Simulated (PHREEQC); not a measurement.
**Metal-bearing waste water: an equilibrium model**

Consider water at 25 °C with 4 mmol/kgw MnSO4, 24 mmol/kgw MgSO4, 0.074 mmol/kgw H2SO4 and 1.9 mmol/kgw NaCl. Closed to the air; pH follows from the charge balance.

Equilibrium calculation in PHREEQC: ion-association model, wateq4f.dat.

Each row changes one thing in this solution. This is a speciation only: nothing precipitates in the calculation.

| case | pH | ionic strength (mol/kgw) | SO4-2 (mol/kgw) | Mg+2 (mol/kgw) | MgSO4 (mol/kgw) | Mn+2 (mol/kgw) | SI of Epsomite (MgSO4:7H2O) | SI of Mirabilite (Na2SO4:10H2O) |
|---|---|---|---|---|---|---|---|---|
| as made | 4.14 | 0.0681 | 0.0165 | 0.0140 | 0.0100 | 0.00259 | -2.22 | -6.71 |
| temperature from 25 to 75 °C | 4.35 | 0.0476 | 0.0114 | 0.00933 | 0.0147 | 0.00211 | -2.84 | (withheld) |
| temperature from 25 to 5 °C | 4.09 | 0.0788 | 0.0192 | 0.0164 | 0.00762 | 0.00284 | -1.95 | -5.65 |
| 0.0025 mol/kgw LiOH added | 10.55 | 0.0688 | 0.0170 | 0.0133 | (withheld) | 0.00194 | -2.23 | -6.70 |
| H2SO4 from 7.4e-05 to 0.000111 mol/kgw | 3.96 | 0.0681 | 0.0165 | 0.0140 | 0.0100 | 0.00259 | -2.22 | -6.71 |
| diluted 2-fold with water | (withheld) | 0.0376 | 0.00915 | 0.00774 | 0.00426 | 0.00141 | -2.60 | -7.44 |
| MnSO4 from 0.004 to 0.0008 mol/kgw | 4.12 | 0.0610 | 0.0147 | 0.0143 | 0.00975 | (withheld) | (withheld) | -6.73 |

Q: Fill in the missing entries.

A: 
- temperature from 25 to 75 °C, SI of Mirabilite (Na2SO4:10H2O): -8.85
- 0.0025 mol/kgw LiOH added, MgSO4 (mol/kgw): 0.00980
- diluted 2-fold with water, pH: 4.36
- MnSO4 from 0.004 to 0.0008 mol/kgw, Mn+2 (mol/kgw): 0.000527
- MnSO4 from 0.004 to 0.0008 mol/kgw, SI of Epsomite (MgSO4:7H2O): -2.24

Some of these states are supersaturated (in Pyrochroite, Brucite, for instance). Constants without temperature data keep their 25 °C values here.
